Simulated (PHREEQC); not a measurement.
PHREEQC input (ion-association model, wateq4f.dat):

```
SOLUTION 1
  temp 32
  units mol/kgw
  pH 7 charge
  Na 0.077
  Cl 0.1
  K 0.1
  C(4) 1 CO2(g) -3.5
END
```

Output (species under 1e-08 mol/kgw left out):

```
Initial solution 1.

-----------------------------Solution composition------------------------------

	Elements           Molality       Moles

	C(4)              5.211e-02   5.211e-02  Equilibrium with CO2(g)
	Cl                1.000e-01   1.000e-01
	K                 1.000e-01   1.000e-01
	Na                7.700e-02   7.700e-02

----------------------------Description of solution----------------------------

                                       pH  =   9.671      Charge balance
                                       pe  =   4.000
                        Activity of water  =   0.995
                 Ionic strength (mol/kgw)  =   1.835e-01
                       Mass of water (kg)  =   1.000e+00
                 Total alkalinity (eq/kg)  =   7.700e-02
                       Total CO2 (mol/kg)  =   5.211e-02
                       Temperature (°C)  =  32.00
                  Electrical balance (eq)  =  -1.147e-12
 Percent error, 100*(Cat-|An|)/(Cat+|An|)  =  -0.00
                               Iterations  =   8
                                  Total H  = 1.110399e+02
                                  Total O  = 5.566266e+01

----------------------------Distribution of species----------------------------

                                               Log       Log       Log    mole V
   Species          Molality    Activity  Molality  Activity     Gamma  cm³/mol

   OH-             1.093e-04   7.773e-05    -3.961    -4.109    -0.148     (0)
   H2O             5.551e+01   9.946e-01     1.744    -0.002     0.000     18.11
C(4)          5.211e-02
   HCO3-           2.678e-02   2.006e-02    -1.572    -1.698    -0.126     (0)
   CO3-2           1.592e-02   5.011e-03    -1.798    -2.300    -0.502     (0)
   NaCO3-          8.863e-03   6.639e-03    -2.052    -2.178    -0.126     (0)
   NaHCO3          5.448e-04   5.683e-04    -3.264    -3.245     0.018     (0)
   CO2             8.627e-06   8.999e-06    -5.064    -5.046     0.018     (0)
Cl            1.000e-01
   Cl-             1.000e-01   7.157e-02    -1.000    -1.145    -0.145     (0)
K             1.000e-01
   K+              1.000e-01   7.157e-02    -1.000    -1.145    -0.145     (0)
Na            7.700e-02
   Na+             6.759e-02   5.038e-02    -1.170    -1.298    -0.128     (0)
   NaCO3-          8.863e-03   6.639e-03    -2.052    -2.178    -0.126     (0)
   NaHCO3          5.448e-04   5.683e-04    -3.264    -3.245     0.018     (0)

------------------------------Saturation indices-------------------------------

  Phase               SI** log IAP   log K(305 K,   1 atm)

  CO2(g)           -3.50     -5.05   -1.55  CO2
  H2(g)           -27.34    -30.52   -3.18  H2
  H2O(g)           -1.34     -0.00    1.33  H2O
  Halite           -4.04     -2.44    1.60  NaCl
  Nahcolite        -2.51     -3.00   -0.49  NaHCO3
  Natron           -3.87     -4.92   -1.05  Na2CO3:10H2O
  O2(g)           -26.20    -29.14   -2.94  O2
  Thermonatrite    -4.98     -4.90    0.08  Na2CO3:H2O
  Trona            -6.80     -7.90   -1.10  NaHCO3:Na2CO3:2H2O

**For a gas, SI = log10(fugacity). Fugacity = pressure * phi / 1 atm.
  For ideal gases, phi = 1.
```

This is a speciation only: nothing precipitates in the calculation. Species that the database lacks are ignored. Rows of some solids may be left out of the saturation table. The pe isn't typed and stays at its default of 4, so the indices of metals, sulfur and redox gases mean little. Solids whose constants lack an enthalpy keep their 25 °C log K in the table.
